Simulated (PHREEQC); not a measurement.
PHREEQC input (ion-association model, phreeqc.dat):

```
SOLUTION 1
  temp 25
  units mol/kgw
  pH 7 charge
  S(6) 0.07345
  Zn 0.00045
  Mn(2) 0.056
END
```

Output (species under 1e-08 mol/kgw left out):

```
Initial solution 1.

-----------------------------Solution composition------------------------------

	Elements           Molality       Moles

	Mn(2)             5.600e-02   5.600e-02
	S(6)              7.345e-02   7.345e-02
	Zn                4.500e-04   4.500e-04

----------------------------Description of solution----------------------------

                                       pH  =   1.885      Charge balance
                                       pe  =   4.000
    Specific Conductance (µS/cm,  25°C)  = 11046
                        Density (g/cm³)  =   1.00606
                               Volume (L)  =   1.00411
                        Activity of water  =   0.998
                 Ionic strength (mol/kgw)  =   1.516e-01
                       Mass of water (kg)  =   1.000e+00
                 Total alkalinity (eq/kg)  =  -3.400e-02
                       Temperature (°C)  =  25.00
                  Electrical balance (eq)  =  -1.024e-14
 Percent error, 100*(Cat-|An|)/(Cat+|An|)  =  -0.00
                               Iterations  =   9
                                  Total H  = 1.110464e+02
                                  Total O  = 5.580002e+01

----------------------------Distribution of species----------------------------

                                               Log       Log       Log    mole V
   Species          Molality    Activity  Molality  Activity     Gamma  cm³/mol

   H+              1.612e-02   1.303e-02    -1.793    -1.885    -0.092      0.00
   H2O             5.551e+01   9.979e-01     1.744    -0.001     0.000     18.07
Mn(2)         5.600e-02
   Mn+2            3.386e-02   1.203e-02    -1.470    -1.920    -0.449    -17.79
   MnSO4           2.214e-02   2.292e-02    -1.655    -1.640     0.015     22.54
S(6)          7.345e-02
   SO4-2           3.315e-02   1.072e-02    -1.479    -1.970    -0.491     15.86
   MnSO4           2.214e-02   2.292e-02    -1.655    -1.640     0.015     22.54
   HSO4-           1.788e-02   1.357e-02    -1.748    -1.867    -0.120     40.60
   ZnSO4           1.779e-04   1.842e-04    -3.750    -3.735     0.015     21.71
   Zn(SO4)2-2      4.833e-05   1.604e-05    -4.316    -4.795    -0.479    -10.67
Zn            4.500e-04
   Zn+2            2.238e-04   7.334e-05    -3.650    -4.135    -0.484    -24.57
   ZnSO4           1.779e-04   1.842e-04    -3.750    -3.735     0.015     21.71
   Zn(SO4)2-2      4.833e-05   1.604e-05    -4.316    -4.795    -0.479    -10.67

------------------------------Saturation indices-------------------------------

  Phase               SI** log IAP   log K(298 K,   1 atm)

  H2(g)           -11.82    -14.92   -3.10  H2
  H2O(g)           -1.50     -0.00    1.50  H2O
  Hausmannite     -43.71     17.32   61.03  Mn3O4
  Manganite       -17.61      7.73   25.34  MnOOH
  O2(g)           -59.65    -62.54   -2.89  O2
  Pyrochroite     -13.35      1.85   15.20  Mn(OH)2
  Pyrolusite      -27.76     13.62   41.38  MnO2:H2O
  Zn(OH)2(e)      -11.87     -0.37   11.50  Zn(OH)2

**For a gas, SI = log10(fugacity). Fugacity = pressure * phi / 1 atm.
  For ideal gases, phi = 1.
```

Precipitation was switched off in this run. Rows of some solids may be left out of the saturation table. The pe isn't typed and stays at its default of 4, so the indices of metals, sulfur and redox gases mean little.
